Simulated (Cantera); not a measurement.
**Dilute partial oxidation**

A perfectly stirred reactor is fed with C2H4 : O2 : N2 = 0.0092 : 0.032 : 1 (molar parts), equivalence ratio 0.86, at 2.47 atm; it is held at 973 K, and followed from long to short residence time.

Cantera simulation using GRI-Mech 3.0 (53 species, 325 reactions); the numbers are that mechanism's predictions, not measurements. GRI-Mech 3.0 was tuned for natural gas; its chemistry of ethylene as a main component is partial and can be far from experiment. The temperature is held fixed by assumption; the heat of reaction is taken as removed at once.

```csv
τ (s),x C2H4,x O2,x NO,x HCN,x CH2
0.98,0.000575,0.00906,2.66e-11,5.18e-12,9.63e-11
0.40,0.00104,0.0115,1.24e-11,3.58e-12,1.56e-10
0.16,0.00182,0.0147,5.65e-12,2.22e-12,2.44e-10
0.066,0.00301,0.0185,2.40e-12,1.16e-12,3.39e-10
0.027,0.00472,0.0227,<1e-12,<1e-12,3.80e-10
0.011,0.00673,0.0269,<1e-12,<1e-12,2.69e-10
0.0044,0.00824,0.0297,<1e-12,<1e-12,8.04e-11
0.0018,0.00884,0.0307,<1e-12,<1e-12,<1e-12
0.00073,0.00884,0.0307,<1e-12,<1e-12,<1e-12
0.00030,0.00884,0.0307,<1e-12,<1e-12,<1e-12
0.00012,0.00884,0.0307,<1e-12,<1e-12,<1e-12
```
x: mole fraction; the columns are a selection and need not sum to one.
